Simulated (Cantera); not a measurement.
Feed: 1 mol Fe₃O₄, 0.055 mol H₂O, 0.092 mol O₂.

Equilibrium computed with Cantera from the NASA thermochemical tables; the gas is ideal and each condensed phase is pure. Candidate condensed phases: Fe, FeO, Fe(OH)₂, Fe(OH)₃, Fe₂O₃, Fe₃O₄, H₂O; 12 gas species. Mutual solubility and eutectic melting of coexisting phases are not modelled. Equilibrium is a limit: real reactors are often held back by kinetics, nucleation or transport.

Stable condensed phases, one row left out:

```
T in °C \ P in Pa
            1000    3200   10000   32000  100000  320000 1000000
   1425        A       A       A       A       B       B       B
   1225        B       B       B       B       B       B       B
   1125        B       B       B       B       B       B       B
   1025        B       B       B       B       B       B       B
    925        B       B       B       B       B       B       B
    825        B       B       B       B       B       B       B
    725        B       B       B       B       B       B       B
    625        B       B       B       B       B       B       B
    525        B       B       B       B       B       B       B
```

A: Fe₃O₄; B: Fe₂O₃ + Fe₃O₄.

Give the row for 1325 °C.

1000: Fe₃O₄; 3200: Fe₃O₄; 10000: Fe₂O₃ + Fe₃O₄; 32000: Fe₂O₃ + Fe₃O₄; 100000: Fe₂O₃ + Fe₃O₄; 320000: Fe₂O₃ + Fe₃O₄; 1000000: Fe₂O₃ + Fe₃O₄.
